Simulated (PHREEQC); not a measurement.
0.5 mol of SiO2(a) (SiO2) is brought to equilibrium with 1 kg of water holding 0.18 mol/kgw NaCl, at 25 °C under several pressures of CO2. Oxygen is held at 0.21 atm. Names ending in (a), (am) or -a are amorphous solids. Solids allowed: SiO2(a). Others were left out.

Equilibrium calculation in PHREEQC: ion-association model, phreeqc.dat.

Predict pH at log pCO2 (atm) = -3, -2.


```
log pCO2 (atm)    pH
--------------  ----
-3              5.38
-2              4.89
```
